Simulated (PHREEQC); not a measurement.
Model water analysis in mg/L, 20 °C, pH 6.97, pe 11.6: Na 1.5; K 0.0181; Ca 0.203; Mg 0.622; Cl 2.96; S(6) as SO4 0.46; Alkalinity as HCO3 2.17; Cd 0.015; Ba 0.29.

Valence states are taken as typed.

All values are PHREEQC results (ion-association model, phreeqc.dat), not measurements.

```
quantity                before    after
---------------------  -------  -------
MgSO4 (mol/kgw)        2.22e-8  1.82e-7
MgHCO3+ (mol/kgw)      9.83e-9  8.48e-8
BaSO4 (mol/kgw)        4.46e-9  3.63e-8
SI of Barite (BaSO4)     -1.16    -0.25
SI of Otavite (CdCO3)    -2.67    -1.74
```

Problem. Name the change that produced these shifts.
(A) pH from 6.97 to 7.97 at the same alkalinity
(B) Alkalinity from 2.17 to 6.51 mg/L
(C) all concentrations times 3 at the same typed pH
(D) temperature from 20 to 10 °C at the same typed pH

Solution. C, all concentrations times 3 at the same typed pH

Precipitation was switched off in this run.
